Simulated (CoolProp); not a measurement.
100 sccm (0 °C, 1 atm) of nitrogen bubbles through liquid diethyl ether at 283 K and leaves saturated at a total pressure of 0.15 MPa (ideal gas phase). Each further row changes one setting.

Computed with CoolProp (reference Helmholtz-energy equation of state, Thol 2014).

```tsv
case	vapour pressure (kPa)	mole fraction of vapour	delivery (mg/min)	delivery (sccm)	change of delivery for a bath 1 K warmer (%)
as stated	38.6	0.257	115	___	___
bath temperature 288 K	47.7	___	___	46.6	6.3
total pressure 0.3 MPa	38.6	0.129	48.8	14.8	___
```

Task: What belongs in the gaps?

Result: 
- as stated, delivery (sccm): 34.6
- as stated, change of delivery for a bath 1 K warmer (%): 6.0
- bath temperature 288 K, mole fraction of vapour: 0.318
- bath temperature 288 K, delivery (mg/min): 154
- total pressure 0.3 MPa, change of delivery for a bath 1 K warmer (%): 5.1
